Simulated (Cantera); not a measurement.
An adiabatic, constant-volume homogeneous reactor starts with CH4 : O2 : N2 = 1 : 0.952 : 3.24 (molar parts), at 1600 K and 0.642 atm. Integrator tolerance rtol = 1e-08.

Cantera simulation using GRI-Mech 3.0 (53 species, 325 reactions); the numbers are that mechanism's predictions, not measurements.

Task: What does this change do: initial temperature 1600 to 1425 K?

Result: 
```csv
quantity,before,after
time of steepest temperature rise,0.735 ms,4.45 ms
temperature at 9.00 s,2770 K,2678 K
equilibrium temperature,2770 K,2678 K
x(CH4) at 9.00 s,1.49e-11 (gas-phase equilibrium 1.67e-11),2.48e-11 (gas-phase equilibrium 2.78e-11)
x(O2) at 9.00 s,0.000130 (gas-phase equilibrium 0.000130),5.70e-5 (gas-phase equilibrium 5.70e-5)
x(H2O2) at 9.00 s,1.93e-8 (gas-phase equilibrium 1.93e-8),1.16e-8 (gas-phase equilibrium 1.16e-8)
x(H2O) at 9.00 s,0.122 (gas-phase equilibrium 0.122),0.125 (gas-phase equilibrium 0.125)
x(CH2O) at 9.00 s,1.41e-8 (gas-phase equilibrium 1.41e-8),1.55e-8 (gas-phase equilibrium 1.55e-8)
```

Task: What does this change do: 0.0061 parts C2H6 added?

Result: 
```tsv
quantity	before	after
time of steepest temperature rise	0.735 ms	0.534 ms
temperature at 9.00 s	2770 K	2762 K
equilibrium temperature	2770 K	2762 K
x(CH4) at 9.00 s	1.49e-11 (gas-phase equilibrium 1.67e-11)	1.67e-11 (gas-phase equilibrium 1.87e-11)
x(O2) at 9.00 s	0.000130 (gas-phase equilibrium 0.000130)	0.000114 (gas-phase equilibrium 0.000114)
x(H2O2) at 9.00 s	1.93e-8 (gas-phase equilibrium 1.93e-8)	1.76e-8 (gas-phase equilibrium 1.76e-8)
x(H2O) at 9.00 s	0.122 (gas-phase equilibrium 0.122)	0.120 (gas-phase equilibrium 0.120)
x(CH2O) at 9.00 s	1.41e-8 (gas-phase equilibrium 1.41e-8)	1.45e-8 (gas-phase equilibrium 1.45e-8)
```
